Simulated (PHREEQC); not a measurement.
Solution A (1.1 mol/kgw MgCl2, 0.15 mol/kgw BaCl2 and 1.5 mol/kgw KBr) is mixed with solution B (4.2 mmol/kgw Sr(OH)2 and 0.14 mmol/kgw BaBr2) at 25 °C; shares are by mass of water, 1 kg in all. CO2 from the air is kept out. Solids allowed: Bischofite, Brucite, Carnallite, Sylvite, MgCl2_4H2O. Others were left out.

Equilibrium calculation in PHREEQC: Pitzer model, pitzer.dat.

```tsv
share of solution B	pH	Brucite (mol)
0	5.48	0
0.1	8.54	0
0.2	[?]	0.000468
0.35	8.77	[?]
0.45	[?]	0.00167
0.55	[?]	[?]
0.65	[?]	0.00258
0.8	9.17	[?]
0.9	9.32	0.00370
1	11.86	0
```

Task: Some entries are withheld; supply them.

Result: 
- 0.2, pH: 8.65
- 0.35, Brucite (mol): 0.00120
- 0.45, pH: 8.85
- 0.55, pH: 8.93
- 0.55, Brucite (mol): 0.00213
- 0.65, pH: 9.02
- 0.8, Brucite (mol): 0.00326

In brines, pH and single-ion activities rest on the MacInnes convention.
